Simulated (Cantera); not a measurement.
An isothermal, constant-pressure homogeneous reactor starts with 2.51 % C₂H₆, 0.764 % O₂, 96.7 % N₂, equivalence ratio 12, at 1425 K and 9.87 atm.

Computed with Cantera and GRI-Mech 3.0 (53 species, 325 reactions). GRI-Mech 3.0 stops at C3 and has no aromatics, soot or wall deposition, so with more carbon than oxygen in the feed, carbon stays in small species such as C2H2 where larger ones or solid carbon would form.

x: mole fraction; the columns are a selection and need not sum to one.

```csv
t (s),x C₂H₆,x O₂,x NO,x HO₂,x CH₂,x CH₂CO,x CH₄
0.000100,0.0133,0.00605,4.37e-10,(withheld),6.16e-8,0.000255,0.00133
0.000410,0.00103,0.00127,3.23e-9,(withheld),1.34e-7,0.00102,0.00472
0.00168,0.000101,0.000183,2.35e-9,(withheld),2.12e-8,0.000361,0.00622
0.00690,2.86e-5,2.62e-5,1.85e-9,(withheld),1.85e-9,3.63e-5,0.00673
0.0283,1.26e-5,1.54e-6,1.46e-9,4.28e-10,7.48e-11,1.01e-6,0.00693
0.116,1.03e-5,4.06e-10,5.90e-10,<1e-12,4.06e-11,4.25e-7,0.00731
0.476,1.00e-5,<1e-12,1.91e-11,<1e-12,4.01e-11,4.00e-7,0.00843
1.95,1.01e-5,<1e-12,1.41e-12,<1e-12,3.94e-11,3.53e-7,0.0104
8.00,1.03e-5,<1e-12,1.44e-12,<1e-12,3.73e-11,2.97e-7,0.0112
```

Question: Complete the blanks.

Answer: 
- 0.000100, x HO₂: 2.33e-5
- 0.000410, x HO₂: 2.76e-6
- 0.00168, x HO₂: 1.76e-7
- 0.00690, x HO₂: 1.20e-8
